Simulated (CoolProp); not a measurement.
A single-stage vapour-compression cycle with the fluid: evaporating at 315.15 K (dew point), condensing at 355.15 K (bubble point), superheat 0 K, subcooling 8 K, compressor efficiency 0.85, no pressure losses. The same conditions are run with several fluids, on thermodynamics alone (safety and materials aside).

Values from CoolProp's reference Helmholtz-energy equation of state of each fluid (propyne: Polt 1992; 1-butene: Lemmon 2005; carbonyl sulfide: Lemmon 2006; R245ca: Zhou 2016; n-pentane: Thol 2019; n-perfluorohexane: Gao 2022). The equations of Platzer and Polt are older, rougher fits.

```json
[
 {"fluid": "propyne", "cooling COP": "…", "pressure ratio": "…", "discharge temperature (K)": "369.3", "refrigerating effect (kJ/kg)": "…", "volumetric capacity (kJ/m³)": "5890"},
 {"fluid": "1-butene", "cooling COP": "…", "pressure ratio": "2.58", "discharge temperature (K)": "355.5", "refrigerating effect (kJ/kg)": "260", "volumetric capacity (kJ/m³)": "…"},
 {"fluid": "carbonyl sulfide", "cooling COP": "5.19", "pressure ratio": "2.22", "discharge temperature (K)": "382.9", "refrigerating effect (kJ/kg)": "174", "volumetric capacity (kJ/m³)": "9770"},
 {"fluid": "R245ca", "cooling COP": "…", "pressure ratio": "3.24", "discharge temperature (K)": "355.1", "refrigerating effect (kJ/kg)": "148", "volumetric capacity (kJ/m³)": "1500"},
 {"fluid": "n-pentane", "cooling COP": "…", "pressure ratio": "3.13", "discharge temperature (K)": "355.1", "refrigerating effect (kJ/kg)": "273", "volumetric capacity (kJ/m³)": "979"},
 {"fluid": "n-perfluorohexane", "cooling COP": "…", "pressure ratio": "3.72", "discharge temperature (K)": "355.1", "refrigerating effect (kJ/kg)": "53.4", "volumetric capacity (kJ/m³)": "424"}
]
```

Problem. Complete the blanks.

Solution. 
- propyne, cooling COP: 5.71
- propyne, pressure ratio: 2.52
- propyne, refrigerating effect (kJ/kg): 352
- 1-butene, cooling COP: 5.72
- 1-butene, volumetric capacity (kJ/m³): 3060
- R245ca, cooling COP: 5.86
- n-pentane, cooling COP: 5.92
- n-perfluorohexane, cooling COP: 5.23

The compression ends wet for: R245ca; n-pentane; n-perfluorohexane.
